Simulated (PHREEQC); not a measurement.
Synthetic water in mmol/kgw, 5 °C, pH 6.77, pe 9.6:

```tsv
constituent	mmol/kgw
Na	0.0118
K	0.0429
Ca	0.0318
Mg	0.00478
Cl	0.0608
S(6)	0.0336
Alkalinity (meq/kgw)	0.00256
Ba	0.000214
Zn	2.31e-05
Br	0.00257
O(0) (counted as O atoms)	0.000456
N(5)	0.000296
```

Valence states are taken as typed.

The numbers come from PHREEQC with the ion-association model, phreeqc.dat.

| quantity | before | after |
|---|---|---|
| HCO3- (mol/kgw) | 2.72e-6 | 3.10e-6 |
| CO2 (mol/kgw) | 1.49e-6 | 5.38e-6 |
| CaSO4 (mol/kgw) | 1.41e-7 | 1.41e-7 |
| MgSO4 (mol/kgw) | 1.89e-8 | 1.89e-8 |
| KSO4- (mol/kgw) | 6.51e-9 | 6.51e-9 |
| BaSO4 (mol/kgw) | 3.11e-9 | 3.11e-9 |
| SI of Barite (BaSO4) | -1.15 | -1.15 |
| SI of Gypsum (CaSO4:2H2O) | -4.43 | -4.43 |

Which change was made?
(A) K from 0.0429 to 0.0215 mmol/kgw
(B) pH from 6.77 to 6.27 at the same alkalinity
(C) N(5) from 0.000296 to 0.000148 mmol/kgw
(D) all concentrations times 2 at the same typed pH

B, pH from 6.77 to 6.27 at the same alkalinity

Precipitation was switched off in this run. At this temperature some constants are extrapolated from 25 °C, and those without enthalpy data are left unchanged.
